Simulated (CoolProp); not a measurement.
A single-stage vapour-compression cycle with the fluid: evaporating at 286.15 K (dew point), condensing at 329.15 K (bubble point), superheat 8 K, subcooling 0 K, compressor efficiency 0.65, no pressure losses. The same conditions are run with several fluids, on thermodynamics alone (safety and materials aside).

The numbers come from the reference Helmholtz-energy equation of state of each fluid (R407C: Lemmon 2003; CF3OCH3 (HFE-143m): Akasaka 2012; C3F8 (R218): Lemmon 2006; fluoroethane (R161): Wu 2012; R507A: Lemmon 2003; R245fa: Akasaka 2015) in CoolProp. Blends and air are pseudo-pure fits.

```json
[
 {"fluid": "R407C", "cooling COP": "2.74", "pressure ratio": "3.57", "discharge temperature (K)": "367.3", "refrigerating effect (kJ/kg)": "136", "volumetric capacity (kJ/m³)": "3910"},
 {"fluid": "CF3OCH3 (HFE-143m)", "cooling COP": "3.30", "pressure ratio": "3.27", "discharge temperature (K)": "348.0", "refrigerating effect (kJ/kg)": "131", "volumetric capacity (kJ/m³)": "2390"},
 {"fluid": "C3F8 (R218)", "cooling COP": "2.22", "pressure ratio": "3.00", "discharge temperature (K)": "332.4", "refrigerating effect (kJ/kg)": "37.1", "volumetric capacity (kJ/m³)": "2100"},
 {"fluid": "fluoroethane (R161)", "cooling COP": "3.37", "pressure ratio": "3.02", "discharge temperature (K)": "366.8", "refrigerating effect (kJ/kg)": "269", "volumetric capacity (kJ/m³)": "3930"},
 {"fluid": "R507A", "cooling COP": "2.69", "pressure ratio": "2.93", "discharge temperature (K)": "349.6", "refrigerating effect (kJ/kg)": "87.7", "volumetric capacity (kJ/m³)": "3990"},
 {"fluid": "R245fa", "cooling COP": "3.56", "pressure ratio": "4.42", "discharge temperature (K)": "345.4", "refrigerating effect (kJ/kg)": "147", "volumetric capacity (kJ/m³)": "780"}
]
```
